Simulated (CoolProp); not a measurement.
A simple Rankine cycle with isopentane: condensing at 312.15 K, boiler at 1.31 MPa, turbine inlet 443 K, turbine efficiency 0.8, pump efficiency 0.6, no recuperator. Each further row changes one setting.

Model: reference Helmholtz-energy equation of state, Lemmon 2006, in CoolProp. It is a short technical equation, of lower accuracy than the large ones.

| case | thermal efficiency (%) | net work (kJ/kg) | heat in (kJ/kg) | turbine exit temperature (K) | volume ratio over the turbine |
|---|---|---|---|---|---|
| as stated | 12.9 | 73.6 | 572 | 396.3 | 9.42 |
| turbine inlet 463 K | 12.6 | 78.6 | 623 | 417.3 | 9.21 |
| condensing temperature 304.15 K | 14.0 | 82.6 | 591 | 391.6 | 12.2 |
| boiler pressure 0.917 MPa | 11.1 | 64.6 | 583 | 405.8 | 6.32 |
| turbine efficiency 0.7 | 11.2 | 64.0 | 572 | 400.8 | 9.54 |
